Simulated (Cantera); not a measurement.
What does this Cantera script print?

```python
import numpy as np
import cantera as ct

gas_names = [...]  # 87 gases of nasa_gas.yaml made of C, H, Si
cond_names = """
    C(gr) C6H6(L) C7H8(L) C8H18(L),n-octa Si(cr) Si(L) SiC(b)
""".split()


# ... load() reads the species with a 1 bar reference pressure and builds the phases ...
atoms = {
    'SiH4': {'Si': 1, 'H': 4},
    'C2H2': {'C': 2, 'H': 2},
    'H2': {'H': 2},
}
top_T = {'C(gr)': 4500, 'SiC(b)': 3050}  # K; cautious upper limits of use, not melting points


# ... equilibrate(T, P, feed) seeds the gas with the atoms and calls Mixture.equilibrate('TP', solver="vcs", rtol=1e-11, max_steps=5000) ...
results = []
P = 1000  # Pa
for T in [1775, 1850, 1925, 2000, 2075, 2150, 2225, 2300, 2375]:
    for m in [0.027, 0.09, 0.15, 0.22, 0.28, 0.34, 0.4, 0.47, 0.53, 0.59, 0.66, 0.72]:
        feed = {'SiH4': 1, 'C2H2': m, 'H2': 1.3}  # mol
        mix = equilibrate(T, P, feed)
        results.append((T, P, feed, dict(zip(mix.species_names, mix.species_moles))))

for T, P, feed, n in results:
    print(f"{T:7g} {feed['C2H2']:10.4g}  " + (" + ".join(c for c in cond_names if n.get(c, 0) > 1e-12) or "gas only"))
```

It prints:

```
   1775      0.027  Si(L) + SiC(b)
   1775       0.09  Si(L) + SiC(b)
   1775       0.15  Si(L) + SiC(b)
   1775       0.22  Si(L) + SiC(b)
   1775       0.28  Si(L) + SiC(b)
   1775       0.34  Si(L) + SiC(b)
   1775        0.4  Si(L) + SiC(b)
   1775       0.47  Si(L) + SiC(b)
   1775       0.53  C(gr) + SiC(b)
   1775       0.59  C(gr) + SiC(b)
   1775       0.66  C(gr) + SiC(b)
   1775       0.72  C(gr) + SiC(b)
   1850      0.027  Si(L) + SiC(b)
   1850       0.09  Si(L) + SiC(b)
   1850       0.15  Si(L) + SiC(b)
   1850       0.22  Si(L) + SiC(b)
   1850       0.28  Si(L) + SiC(b)
   1850       0.34  Si(L) + SiC(b)
   1850        0.4  Si(L) + SiC(b)
   1850       0.47  Si(L) + SiC(b)
   1850       0.53  C(gr) + SiC(b)
   1850       0.59  C(gr) + SiC(b)
   1850       0.66  C(gr) + SiC(b)
   1850       0.72  C(gr) + SiC(b)
   1925      0.027  Si(L) + SiC(b)
   1925       0.09  Si(L) + SiC(b)
   1925       0.15  Si(L) + SiC(b)
   1925       0.22  Si(L) + SiC(b)
   1925       0.28  Si(L) + SiC(b)
   1925       0.34  Si(L) + SiC(b)
   1925        0.4  Si(L) + SiC(b)
   1925       0.47  Si(L) + SiC(b)
   1925       0.53  C(gr) + SiC(b)
   1925       0.59  C(gr) + SiC(b)
   1925       0.66  C(gr) + SiC(b)
   1925       0.72  C(gr) + SiC(b)
   2000      0.027  Si(L) + SiC(b)
   2000       0.09  Si(L) + SiC(b)
   2000       0.15  Si(L) + SiC(b)
   2000       0.22  Si(L) + SiC(b)
   2000       0.28  Si(L) + SiC(b)
   2000       0.34  Si(L) + SiC(b)
   2000        0.4  Si(L) + SiC(b)
   2000       0.47  Si(L) + SiC(b)
   2000       0.53  C(gr) + SiC(b)
   2000       0.59  C(gr) + SiC(b)
   2000       0.66  C(gr) + SiC(b)
   2000       0.72  C(gr) + SiC(b)
   2075      0.027  Si(L) + SiC(b)
   2075       0.09  Si(L) + SiC(b)
   2075       0.15  Si(L) + SiC(b)
   2075       0.22  Si(L) + SiC(b)
   2075       0.28  Si(L) + SiC(b)
   2075       0.34  Si(L) + SiC(b)
   2075        0.4  Si(L) + SiC(b)
   2075       0.47  Si(L) + SiC(b)
   2075       0.53  C(gr) + SiC(b)
   2075       0.59  C(gr) + SiC(b)
   2075       0.66  C(gr) + SiC(b)
   2075       0.72  C(gr) + SiC(b)
   2150      0.027  Si(L) + SiC(b)
   2150       0.09  Si(L) + SiC(b)
   2150       0.15  Si(L) + SiC(b)
   2150       0.22  Si(L) + SiC(b)
   2150       0.28  Si(L) + SiC(b)
   2150       0.34  Si(L) + SiC(b)
   2150        0.4  Si(L) + SiC(b)
   2150       0.47  SiC(b)
   2150       0.53  C(gr) + SiC(b)
   2150       0.59  C(gr) + SiC(b)
   2150       0.66  C(gr) + SiC(b)
   2150       0.72  C(gr) + SiC(b)
   2225      0.027  Si(L) + SiC(b)
   2225       0.09  Si(L) + SiC(b)
   2225       0.15  Si(L) + SiC(b)
   2225       0.22  Si(L) + SiC(b)
   2225       0.28  Si(L) + SiC(b)
   2225       0.34  Si(L) + SiC(b)
   2225        0.4  SiC(b)
   2225       0.47  SiC(b)
   2225       0.53  C(gr) + SiC(b)
   2225       0.59  C(gr) + SiC(b)
   2225       0.66  C(gr) + SiC(b)
   2225       0.72  C(gr) + SiC(b)
   2300      0.027  Si(L) + SiC(b)
   2300       0.09  Si(L) + SiC(b)
   2300       0.15  Si(L) + SiC(b)
   2300       0.22  Si(L) + SiC(b)
   2300       0.28  SiC(b)
   2300       0.34  SiC(b)
   2300        0.4  SiC(b)
   2300       0.47  SiC(b)
   2300       0.53  C(gr) + SiC(b)
   2300       0.59  C(gr) + SiC(b)
   2300       0.66  C(gr) + SiC(b)
   2300       0.72  C(gr) + SiC(b)
   2375      0.027  Si(L)
   2375       0.09  SiC(b)
   2375       0.15  SiC(b)
   2375       0.22  SiC(b)
   2375       0.28  SiC(b)
   2375       0.34  SiC(b)
   2375        0.4  SiC(b)
   2375       0.47  C(gr) + SiC(b)
   2375       0.53  C(gr) + SiC(b)
   2375       0.59  C(gr) + SiC(b)
   2375       0.66  C(gr) + SiC(b)
   2375       0.72  C(gr) + SiC(b)
```

These are equilibrium values from Cantera (NASA tables, ideal gas, pure condensed phases), not measurements of a reactor. Mutual solubility and eutectic melting of coexisting phases are not modelled.
